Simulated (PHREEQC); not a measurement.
PHREEQC input (ion-association model, wateq4f.dat):

```
SOLUTION 1
  temp 20
  units mol/kgw
  pH 7 charge
  F 0.26032
  Na 0.00032
END
```

Output:

```
Initial solution 1.

-----------------------------Solution composition------------------------------

	Elements           Molality       Moles

	F                 2.603e-01   2.603e-01
	Na                3.200e-04   3.200e-04

----------------------------Description of solution----------------------------

                                       pH  =   1.921      Charge balance
                                       pe  =   4.000
                        Activity of water  =   0.996
                 Ionic strength (mol/kgw)  =   1.357e-02
                       Mass of water (kg)  =   1.000e+00
                 Total alkalinity (eq/kg)  =  -2.600e-01
                       Temperature (°C)  =  20.00
                  Electrical balance (eq)  =   9.263e-18
 Percent error, 100*(Cat-|An|)/(Cat+|An|)  =   0.00
                               Iterations  =  10
                                  Total H  = 1.112724e+02
                                  Total O  = 5.550622e+01

----------------------------Distribution of species----------------------------

                                               Log       Log       Log    mole V
   Species          Molality    Activity  Molality  Activity     Gamma  cm³/mol

   H+              1.326e-02   1.198e-02    -1.878    -1.921    -0.044      0.00
   OH-             6.363e-13   5.645e-13   -12.196   -12.248    -0.052     (0)
   H2O             5.551e+01   9.964e-01     1.744    -0.002     0.000     18.05
F             2.603e-01
   HF              1.325e-01   1.330e-01    -0.878    -0.876     0.001     (0)
   H2F2            5.487e-02   5.505e-02    -1.261    -1.259     0.001     (0)
   F-              9.116e-03   8.087e-03    -2.040    -2.092    -0.052     (0)
   HF2-            4.459e-03   3.956e-03    -2.351    -2.403    -0.052     (0)
   NaF             1.317e-06   1.321e-06    -5.880    -5.879     0.001     (0)
H(0)          2.132e-15
   H2              1.066e-15   1.069e-15   -14.972   -14.971     0.001     (0)
Na            3.200e-04
   Na+             3.187e-04   2.840e-04    -3.497    -3.547    -0.050     (0)
   NaF             1.317e-06   1.321e-06    -5.880    -5.879     0.001     (0)
O(0)          0.000e+00
   O2              0.000e+00   0.000e+00   -64.084   -64.083     0.001     (0)

------------------------------Saturation indices-------------------------------

  Phase               SI** log IAP   log K(293 K,   1 atm)

  H2(g)           -11.84    -14.97   -3.13  H2
  H2O(g)           -1.64     -0.00    1.64  H2O
  O2(g)           -61.23    -64.08   -2.85  O2

**For a gas, SI = log10(fugacity). Fugacity = pressure * phi / 1 atm.
  For ideal gases, phi = 1.
```

Precipitation was switched off in this run. wateq4f.dat counts part of the HF as a dimer, H2F2, which phreeqc.dat doesn't know; its constant is uncertain. Rows of some solids may be left out of the saturation table. The pe isn't typed and stays at its default of 4, so the indices of metals, sulfur and redox gases mean little.
